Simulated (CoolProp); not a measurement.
The fluid at 293.15 K and 9.11 MPa flows at 1.4 m/s in a round tube of 20 mm bore and 15 µm roughness, fully developed (64/Re and Nu = 3.66 if laminar; Colebrook and Gnielinski if turbulent). The same conditions are run with several fluids, on thermodynamics alone (safety and materials aside).

The numbers come from the reference Helmholtz-energy equation of state of each fluid (R404A: Lemmon 2003; R410A: Lemmon 2003; CHF3 (R23): Penoncello 2003; R142b: Lemmon 2006; R134a: Tillner-Roth 1994) in CoolProp. Blends and air are pseudo-pure fits.

Problem. Rank R404A, R410A, CHF3 (R23), R142b, R134a by Reynolds number, highest first.

Solution. CHF3 (R23) (324000), R410A (214000), R404A (192000), R134a (150000), R142b (119000)

| fluid | Darcy friction factor | pressure drop (Pa/m) | heat-transfer coefficient (W/(m² K)) | mass flow (kg/h) |
|---|---|---|---|---|
| R404A | 0.0201 | 1110 | 3220 | 1790 |
| R410A | 0.0199 | 1110 | 4080 | 1800 |
| CHF3 (R23) | 0.0194 | 946 | 4290 | 1570 |
| R142b | 0.0209 | 1180 | 2700 | 1820 |
| R134a | 0.0205 | 1270 | 3260 | 2000 |

Transport values come from each fluid's own correlations; those of R142b, R134a are estimates that may be off by 10 % or more.
